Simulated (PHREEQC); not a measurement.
Part of a PHREEQC output (ion-association model, phreeqc.dat) (species under 1e-09 mol/kgw left out):

```
Initial solution 1.

-----------------------------Solution composition------------------------------

	Elements           Molality       Moles

	B                 3.000e-02   3.000e-02
	Cu(2)             1.500e-02   1.500e-02
	F                 1.200e-01   1.200e-01
	N(5)              2.800e-01   2.800e-01
	Na                2.000e-01   2.000e-01
	S(6)              1.000e-01   1.000e-01

----------------------------Description of solution----------------------------

                                       pH  =   0.812      Charge balance
                                       pe  =   4.000
    Specific Conductance (µS/cm,  25°C)  = 77065
                        Density (g/cm³)  =   1.02054
                               Volume (L)  =   1.01472
                        Activity of water  =   0.986
                 Ionic strength (mol/kgw)  =   4.529e-01
                       Mass of water (kg)  =   1.000e+00
                 Total alkalinity (eq/kg)  =  -3.700e-01
                       Temperature (°C)  =  25.00
                  Electrical balance (eq)  =   4.288e-12
 Percent error, 100*(Cat-|An|)/(Cat+|An|)  =   0.00
                               Iterations  =   9
                                  Total H  = 1.113102e+02
                                  Total O  = 5.675509e+01

----------------------------Distribution of species----------------------------

                                               Log       Log       Log    mole V
   Species          Molality    Activity  Molality  Activity     Gamma  cm³/mol

   H+              2.009e-01   1.543e-01    -0.697    -0.812    -0.115      0.00
   H2O             5.551e+01   9.859e-01     1.744    -0.006     0.000     18.07
B             3.000e-02
   BF4-            2.651e-02   1.939e-02    -1.577    -1.712    -0.136     (0)
   H3BO3           2.651e-03   2.943e-03    -2.577    -2.531     0.045     39.23
   BF3OH-          7.587e-04   5.549e-04    -3.120    -3.256    -0.136     (0)
   BF2(OH)2-       8.069e-05   5.901e-05    -4.093    -4.229    -0.136     (0)
   BF(OH)3-        8.780e-08   6.421e-08    -7.057    -7.192    -0.136     (0)
Cu(2)         1.500e-02
   Cu+2            1.275e-02   3.275e-03    -1.895    -2.485    -0.590    -25.48
   CuSO4           2.248e-03   2.495e-03    -2.648    -2.603     0.045     13.09
   CuF+            4.467e-06   3.267e-06    -5.350    -5.486    -0.136     (0)
F             1.200e-01
   BF4-            2.651e-02   1.939e-02    -1.577    -1.712    -0.136     (0)
   HF              1.142e-02   1.268e-02    -1.942    -1.897     0.045     12.50
   BF3OH-          7.587e-04   5.549e-04    -3.120    -3.256    -0.136     (0)
   F-              8.558e-05   5.481e-05    -4.068    -4.261    -0.194     -0.71
   BF2(OH)2-       8.069e-05   5.901e-05    -4.093    -4.229    -0.136     (0)
   CuF+            4.467e-06   3.267e-06    -5.350    -5.486    -0.136     (0)
   NaF             4.009e-06   4.449e-06    -5.397    -5.352     0.045      7.26
   HF2-            3.646e-06   2.667e-06    -5.438    -5.574    -0.136     22.67
   BF(OH)3-        8.780e-08   6.421e-08    -7.057    -7.192    -0.136     (0)
N(5)          2.800e-01
   NO3-            2.800e-01   1.741e-01    -0.553    -0.759    -0.206     30.13
Na            2.000e-01
   Na+             1.962e-01   1.411e-01    -0.707    -0.851    -0.143     -0.67
   NaSO4-          3.782e-03   2.638e-03    -2.422    -2.579    -0.156     19.74
   NaF             4.009e-06   4.449e-06    -5.397    -5.352     0.045      7.26
S(6)          1.000e-01
   HSO4-           7.651e-02   5.596e-02    -1.116    -1.252    -0.136     40.84
   SO4-2           1.746e-02   3.731e-03    -1.758    -2.428    -0.670     16.93
   NaSO4-          3.782e-03   2.638e-03    -2.422    -2.579    -0.156     19.74
   CuSO4           2.248e-03   2.495e-03    -2.648    -2.603     0.045     13.09

------------------------------Saturation indices-------------------------------

  Phase               SI** log IAP   log K(298 K,   1 atm)

  H2(g)            -9.67    -12.77   -3.10  H2
  H2O(g)           -1.51     -0.01    1.50  H2O
  O2(g)           -63.95    -66.85   -2.89  O2

**For a gas, SI = log10(fugacity). Fugacity = pressure * phi / 1 atm.
  For ideal gases, phi = 1.
```

Q: What share of the Cu does its main species hold, and what mean charge does dissolved Cu carry?

A: Cu+2 holds 85 % of the Cu; over all its species the charge per Cu is 1.70.

Precipitation was switched off in this run. Real BF4- forms and hydrolyses slowly; the run takes it at equilibrium. Rows of some solids may be left out of the saturation table. The pe isn't typed and stays at its default of 4, so the indices of metals, sulfur and redox gases mean little. The printed conductance leaves out ions that have no diffusion coefficient in the database.
